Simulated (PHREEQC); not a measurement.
Solution (25 °C): 1.4 mmol/kgw ZnSO4, 1.8 mmol/kgw MgSO4 and 53 mmol/kgw H2SO4. Closed to the air; pH follows from the charge balance.

All values are PHREEQC results (ion-association model, wateq4f.dat), not measurements.

Give the saturation index SI = log(IAP/K) of Epsomite (MgSO4:7H2O), Goslarite (ZnSO4:7H2O), before anything precipitates. Which could form?

Epsomite -3.41; Goslarite -3.73. All of them are undersaturated. (pH 1.26.)
